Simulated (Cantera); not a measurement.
Reactions in the system N-Nb-O

Source: NASA polynomial tables (part measured, part estimated), evaluated in Cantera. Values are per mole of reaction as written; species without (g) are pure solids or liquids, kept so even where they would boil at 1 bar. NbO: taken at fixed stoichiometry.

2 NbO + O2(g) ⇌ 2 NbO2(g)

| T (K) | ΔH° (kJ) | ΔS° (J/K) | ΔG° (kJ) | log10 K |
|---|---|---|---|---|
| 523 | 434.2 | 235.7 | 310.9 | -31.05 |
| 673 | 430.8 | 230.1 | 276.0 | -21.42 |
| 823 | 427.4 | 225.5 | 241.8 | -15.35 |
| 973 | 423.6 | 221.3 | 208.3 | -11.18 |
| 1123 | 419.6 | 217.4 | 175.4 | -8.16 |
| 1273 | 415.1 | 213.7 | 143.1 | -5.87 |
| 1423 | 410.3 | 210.1 | 111.3 | -4.09 |
| 1573 | 405.1 | 206.6 | 80.1 | -2.66 |
| 1723 | 399.5 | 203.2 | 49.3 | -1.50 |
| 1873 | 393.5 | 199.9 | 19.1 | -0.53 |
| 2023 | 387.0 | 196.6 | -10.6 | 0.27 |

Nb + 2 NO(g) ⇌ N2(g) + NbO2(g)

```tsv
T (K)	ΔH° (kJ)	ΔS° (J/K)	ΔG° (kJ)	log10 K
523	-384.5	1.6	-385.3	38.48
673	-385.4	0.0	-385.4	29.91
823	-386.4	-1.3	-385.3	24.46
973	-387.5	-2.6	-385.0	20.67
1123	-388.7	-3.7	-384.6	17.89
1273	-389.9	-4.7	-383.9	15.75
1423	-391.3	-5.7	-383.1	14.06
1573	-392.7	-6.7	-382.2	12.69
1723	-394.3	-7.7	-381.1	11.55
1873	-396.1	-8.6	-379.9	10.60
2023	-398.0	-9.6	-378.5	9.77
```

N(g) + Nb2O5 ⇌ NO(g) + 2 NbO2(g)

| T (K) | ΔH° (kJ) | ΔS° (J/K) | ΔG° (kJ) | log10 K | condensed phases |
|---|---|---|---|---|---|
| 523 | 1109.0 | 443.3 | 877.2 | -87.60 | Nb2O5(s) |
| 673 | 1102.2 | 431.8 | 811.5 | -62.99 | Nb2O5(s) |
| 823 | 1094.9 | 422.1 | 747.5 | -47.44 | Nb2O5(s) |
| 973 | 1087.4 | 413.7 | 684.8 | -36.76 | Nb2O5(s) |
| 1123 | 1079.7 | 406.4 | 623.4 | -28.99 | Nb2O5(s) |
| 1273 | 1071.9 | 399.8 | 562.9 | -23.10 | Nb2O5(s) |
| 1423 | 1064.0 | 394.0 | 503.4 | -18.48 | Nb2O5(s) |
| 1573 | 1056.1 | 388.7 | 444.7 | -14.77 | Nb2O5(s) |
| 1723 | 1048.2 | 383.9 | 386.7 | -11.72 | Nb2O5(s) |
| 1873 | 930.8 | 318.2 | 334.8 | -9.34 | Nb2O5(l) |
| 2023 | 914.1 | 309.6 | 287.7 | -7.43 | Nb2O5(l) |

N(g) + Nb2O5 ⇌ NO(g) + 2 NbO2

```json
[
 {"T (K)": "523", "ΔH° (kJ)": "-73.5", "ΔS° (J/K)": "24.8", "ΔG° (kJ)": "-86.5", "log10 K": "8.63", "condensed phases": "Nb2O5(s), NbO2(s)"},
 {"T (K)": "673", "ΔH° (kJ)": "-74.6", "ΔS° (J/K)": "22.8", "ΔG° (kJ)": "-90.0", "log10 K": "6.99", "condensed phases": "Nb2O5(s), NbO2(s)"},
 {"T (K)": "823", "ΔH° (kJ)": "-75.0", "ΔS° (J/K)": "22.4", "ΔG° (kJ)": "-93.4", "log10 K": "5.93", "condensed phases": "Nb2O5(s), NbO2(s)"},
 {"T (K)": "973", "ΔH° (kJ)": "-73.9", "ΔS° (J/K)": "23.6", "ΔG° (kJ)": "-96.8", "log10 K": "5.20", "condensed phases": "Nb2O5(s), NbO2(s)"},
 {"T (K)": "1123", "ΔH° (kJ)": "-64.6", "ΔS° (J/K)": "32.2", "ΔG° (kJ)": "-100.7", "log10 K": "4.68", "condensed phases": "Nb2O5(s), NbO2(s)"},
 {"T (K)": "1273", "ΔH° (kJ)": "-62.9", "ΔS° (J/K)": "33.6", "ΔG° (kJ)": "-105.7", "log10 K": "4.34", "condensed phases": "Nb2O5(s), NbO2(s)"},
 {"T (K)": "1423", "ΔH° (kJ)": "-62.9", "ΔS° (J/K)": "33.6", "ΔG° (kJ)": "-110.7", "log10 K": "4.07", "condensed phases": "Nb2O5(s), NbO2(s)"},
 {"T (K)": "1573", "ΔH° (kJ)": "-63.0", "ΔS° (J/K)": "33.6", "ΔG° (kJ)": "-115.8", "log10 K": "3.84", "condensed phases": "Nb2O5(s), NbO2(s)"},
 {"T (K)": "1723", "ΔH° (kJ)": "-63.1", "ΔS° (J/K)": "33.5", "ΔG° (kJ)": "-120.8", "log10 K": "3.66", "condensed phases": "Nb2O5(s), NbO2(s)"},
 {"T (K)": "1873", "ΔH° (kJ)": "-172.8", "ΔS° (J/K)": "-27.9", "ΔG° (kJ)": "-120.6", "log10 K": "3.36", "condensed phases": "Nb2O5(l), NbO2(s)"},
 {"T (K)": "2023", "ΔH° (kJ)": "-181.9", "ΔS° (J/K)": "-32.5", "ΔG° (kJ)": "-116.0", "log10 K": "3.00", "condensed phases": "Nb2O5(l), NbO2(s)"}
]
```
